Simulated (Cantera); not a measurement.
Input (Python, Cantera):

```python
import numpy as np
import cantera as ct

gas = ct.Solution("gri30.yaml")
gas.TPX = 1725, 13332, {'CH4': 1, 'H2O': 0.98, 'H2': 0.87}
inlet = ct.Reservoir(gas, clone=True)

reactor = ct.IdealGasConstPressureReactor(gas, energy="off", clone=False)
exhaust = ct.Reservoir(gas, clone=True)
tau = [0.82, 0.3, 0.11, 0.041, 0.015, 0.0056, 0.0021][0]
for a, b in ((inlet, reactor), (reactor, exhaust)):
    ct.MassFlowController(a, b, mdot=lambda t: reactor.mass / tau)
net = ct.ReactorNet([reactor])
show = ['CH4', 'H2O', 'H2', 'OH', 'CH2CO', 'H2O2']

rows = []
print(f"{'tau/s':>10s}{'T/K':>9s}" + "".join(f"{s:>11s}" for s in show))
for tau in [0.82, 0.3, 0.11, 0.041, 0.015, 0.0056, 0.0021]:
    net.initial_time = 0.0
    net.advance(30 * tau)
    before = gas.X
    net.advance(40 * tau)
    drift = np.max(np.abs(gas.X - before) / (gas.X + 1e-9))
    rows.append([gas.T, *gas[show].X, drift])
    print(f"{tau:10.3e}{gas.T:9.1f}" + "".join(f"{x:11.3e}" for x in gas[show].X))
```

It prints:

```
     tau/s      T/K        CH4        H2O         H2         OH      CH2CO       H2O2
 8.200e-01   1725.0  3.983e-02  1.811e-01  6.399e-01  5.784e-06  2.757e-05  7.126e-13
 3.000e-01   1725.0  6.275e-02  2.263e-01  5.913e-01  7.049e-06  3.973e-05  1.058e-12
 1.100e-01   1725.0  9.951e-02  2.613e-01  5.399e-01  7.771e-06  4.546e-05  1.286e-12
 4.100e-02   1725.0  1.523e-01  2.871e-01  4.838e-01  8.086e-06  4.163e-05  1.392e-12
 1.500e-02   1725.0  2.177e-01  3.090e-01  4.215e-01  8.253e-06  2.947e-05  1.451e-12
 5.600e-03   1725.0  2.786e-01  3.264e-01  3.658e-01  8.220e-06  1.422e-05  1.439e-12
 2.100e-03   1725.0  3.212e-01  3.376e-01  3.279e-01  7.589e-06  3.438e-06  1.227e-12
```

Model: GRI-Mech 3.0 (53 species, 325 reactions), integrated in Cantera.
